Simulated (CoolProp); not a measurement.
The fluid at 298.15 K and 10.4 MPa is throttled through a valve to 7.11 MPa with no heat exchange. The same conditions are run with several fluids, on thermodynamics alone (safety and materials aside).

The numbers come from the reference Helmholtz-energy equation of state of each fluid (ammonia: Gao 2020; R22: Kamei 1995; R236FA: Pan 2012; R113: Marx 1992; R1123: Akasaka 2020) in CoolProp.

Task: Rank ammonia, R22, R236FA, R113, R1123 by temperature change (K), highest first.

Result: R113 (+1.3), R236FA (+0.7), R22 (+0.4), ammonia (+0.3), R1123 (-0.5)

| fluid | final density (kg/m³) |
|---|---|
| ammonia | 608 |
| R22 | 1220 |
| R236FA | 1390 |
| R113 | 1580 |
| R1123 | 1060 |
